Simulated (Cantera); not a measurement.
Input: 1 mol CHF₃, 0.91 mol F₂, 3.1 mol H₂, held at 3350 K and 580 Pa.

These are equilibrium values from Cantera (NASA tables, ideal gas, pure condensed phases), not measurements of a reactor. Candidate condensed phases: C, C₆H₆, C₇H₈, C₈H₁₈; 95 gas species. Equilibrium is a limit: real reactors are often held back by kinetics, nucleation or transport.

Base state: H 0.443, HF 0.280, F 0.204, C 0.0359, C₃ 0.0136, CF 0.00938, C₂ 0.00710, H₂ 0.00663 (mole fractions); condensed: gas only.

Q: What changes in the equilibrium state with this change: pressure from 580 Pa to 15000 Pa?

A: 
```json
[
 {"species": "HF", "before": "0.280", "after": "0.618"},
 {"species": "H", "before": "0.443", "after": "0.242"},
 {"species": "H₂", "before": "0.00663", "after": "0.0512"},
 {"species": "F", "before": "0.204", "after": "0.0319"},
 {"species": "C", "before": "0.0359", "after": "0.00529"},
 {"species": "C₃", "before": "0.0136", "after": "0.0293"},
 {"species": "C₄H₂", "before": "1.25e-7", "after": "0.000204"},
 {"species": "C₂H₂ (acetylene)", "before": "4.45e-5", "after": "0.00501"},
 {"species": "C₂H₂ (vinylidene)", "before": "2.88e-7", "after": "3.24e-5"},
 {"species": "C₂HF", "before": "2.68e-6", "after": "8.63e-5"},
 {"species": "C₅", "before": "2.80e-5", "after": "0.000878"}
]
```

Q: What changes in the equilibrium state with this change: H₂ from 3.1 to 4.9 mol?

A: 
```json
[
 {"species": "H", "before": "0.443", "after": "0.572"},
 {"species": "HF", "before": "0.280", "after": "0.233"},
 {"species": "F", "before": "0.204", "after": "0.131"},
 {"species": "H₂", "before": "0.00663", "after": "0.0111"},
 {"species": "C₃", "before": "0.0136", "after": "0.00910"},
 {"species": "C", "before": "0.0359", "after": "0.0314"},
 {"species": "CF₂", "before": "6.46e-5", "after": "2.35e-5"},
 {"species": "C₅", "before": "2.80e-5", "after": "1.43e-5"},
 {"species": "CF", "before": "0.00938", "after": "0.00529"},
 {"species": "C₄", "before": "2.37e-5", "after": "1.38e-5"},
 {"species": "C₂", "before": "0.00710", "after": "0.00543"}
]
```
